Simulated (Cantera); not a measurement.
Cantera run:

```python
import numpy as np
import cantera as ct

gas_names = """
    O2
""".split()
cond_names = """
    Fe(a) Fe(c) Fe(d) Fe(L) FeO(s) FeO(L) V(cr) V(L) VO(s) VO(L) Ca(a) Ca(b) Ca(L) CaO(s) CaO(L) Sr(a)
    Sr(b) Sr(L) SrO(s) SrO(L) Ti(a) Ti(b) Ti(L) Ti2O3(a) Ti2O3(b) Ti2O3(L) Li(cr) Li(L) Li2O(s) Li2O(L)
    Nb(cr) Nb(L) Nb2O5(s) Nb2O5(L)
""".split()


# ... load() reads the species with a 1 bar reference pressure and builds the phases ...
species = {s.name: s for s in load("nasa_gas.yaml", gas_names) + load("nasa_condensed.yaml", cond_names)}
# Each term lists the table entries of one substance; the one whose range holds T is used.
reactions = {
    '2 Fe + O2(g) = 2 FeO':
        [(-2, ['Fe(a)', 'Fe(c)', 'Fe(d)', 'Fe(L)']), (-1, ['O2']), (2, ['FeO(s)', 'FeO(L)'])],
    '2 V + O2(g) = 2 VO':
        [(-2, ['V(cr)', 'V(L)']), (-1, ['O2']), (2, ['VO(s)', 'VO(L)'])],
    '2 Ca + O2(g) = 2 CaO':
        [(-2, ['Ca(a)', 'Ca(b)', 'Ca(L)']), (-1, ['O2']), (2, ['CaO(s)', 'CaO(L)'])],
    '2 Sr + O2(g) = 2 SrO':
        [(-2, ['Sr(a)', 'Sr(b)', 'Sr(L)']), (-1, ['O2']), (2, ['SrO(s)', 'SrO(L)'])],
    '1.333 Ti + O2(g) = 0.6667 Ti2O3':
        [(-1.3333333333333333, ['Ti(a)', 'Ti(b)', 'Ti(L)']), (-1, ['O2']), (0.6666666666666666, ['Ti2O3(a)', 'Ti2O3(b)', 'Ti2O3(L)'])],
    '4 Li + O2(g) = 2 Li2O':
        [(-4, ['Li(cr)', 'Li(L)']), (-1, ['O2']), (2, ['Li2O(s)', 'Li2O(L)'])],
    '0.8 Nb + O2(g) = 0.4 Nb2O5':
        [(-0.8, ['Nb(cr)', 'Nb(L)']), (-1, ['O2']), (0.4, ['Nb2O5(s)', 'Nb2O5(L)'])],
}


def pick(names, T):
    return next(species[n] for n in names if species[n].thermo.min_temp <= T <= species[n].thermo.max_temp)


results = []
for label, terms in reactions.items():
    print(label)
    print("     T/K   dH/kJ  dS/(J/K)   dG/kJ   log10 K")
    for T in [1800, 1825, 1850, 1875, 1900, 1925]:
        used = [(nu, pick(names, T)) for nu, names in terms]
        dH = sum(nu * s.thermo.h(T) for nu, s in used) / 1e6
        dS = sum(nu * s.thermo.s(T) for nu, s in used) / 1e3
        dG = dH - T * dS / 1e3
        logK = -dG * 1e6 / (ct.gas_constant * T * np.log(10))
        results.append((label, T, dH, dS, dG, logK, [s.name for _, s in used]))
        print(f"{T:8g} {dH:8.1f} {dS:8.1f} {dG:8.1f} {logK:8.2f}")
```

It prints:

```
2 Fe + O2(g) = 2 FeO
     T/K   dH/kJ  dS/(J/K)   dG/kJ   log10 K
    1800   -485.9    -93.4   -317.8     9.22
    1825   -513.3   -108.6   -315.2     9.02
    1850   -513.2   -108.5   -312.5     8.82
    1875   -513.0   -108.4   -309.7     8.63
    1900   -512.8   -108.3   -307.0     8.44
    1925   -512.6   -108.2   -304.3     8.26
2 V + O2(g) = 2 VO
     T/K   dH/kJ  dS/(J/K)   dG/kJ   log10 K
    1800   -825.5   -144.4   -565.5    16.41
    1825   -824.7   -144.0   -561.9    16.08
    1850   -823.9   -143.6   -558.3    15.76
    1875   -823.1   -143.1   -554.7    15.45
    1900   -822.3   -142.7   -551.2    15.15
    1925   -821.5   -142.3   -547.6    14.86
2 Ca + O2(g) = 2 CaO
     T/K   dH/kJ  dS/(J/K)   dG/kJ   log10 K
    1800  -1282.6   -221.2   -884.5    25.67
    1825  -1282.6   -221.2   -879.0    25.16
    1850  -1282.5   -221.1   -873.4    24.66
    1875  -1282.5   -221.1   -867.9    24.18
    1900  -1282.4   -221.1   -862.4    23.71
    1925  -1282.3   -221.0   -856.8    23.25
2 Sr + O2(g) = 2 SrO
     T/K   dH/kJ  dS/(J/K)   dG/kJ   log10 K
    1800  -1185.6   -201.4   -823.1    23.88
    1825  -1185.3   -201.3   -818.0    23.41
    1850  -1185.0   -201.1   -813.0    22.95
    1875  -1184.7   -200.9   -808.0    22.51
    1900  -1184.3   -200.7   -802.9    22.07
    1925  -1184.0   -200.5   -797.9    21.65
1.333 Ti + O2(g) = 0.6667 Ti2O3
     T/K   dH/kJ  dS/(J/K)   dG/kJ   log10 K
    1800   -990.2   -165.8   -691.9    20.08
    1825   -989.9   -165.6   -687.7    19.68
    1850   -989.6   -165.4   -683.6    19.30
    1875   -989.3   -165.2   -679.4    18.93
    1900   -989.0   -165.1   -675.3    18.57
    1925   -988.7   -164.9   -671.2    18.21
4 Li + O2(g) = 2 Li2O
     T/K   dH/kJ  dS/(J/K)   dG/kJ   log10 K
    1800  -1179.9   -256.2   -718.7    20.86
    1825  -1178.9   -255.7   -712.3    20.39
    1850  -1060.8   -191.6   -706.4    19.94
    1875  -1059.7   -191.0   -701.6    19.55
    1900  -1058.7   -190.5   -696.8    19.16
    1925  -1057.7   -190.0   -692.1    18.78
0.8 Nb + O2(g) = 0.4 Nb2O5
     T/K   dH/kJ  dS/(J/K)   dG/kJ   log10 K
    1800   -700.5   -136.8   -454.3    13.18
    1825   -699.7   -136.3   -450.9    12.91
    1850   -698.8   -135.8   -447.5    12.64
    1875   -698.0   -135.4   -444.1    12.37
    1900   -697.2   -135.0   -440.8    12.12
    1925   -696.4   -134.5   -437.4    11.87
```

Source: NASA polynomial tables (part measured, part estimated), evaluated in Cantera. FeO, VO: taken at fixed stoichiometry. Condensed species are held in their standard states even where they would react or evaporate.
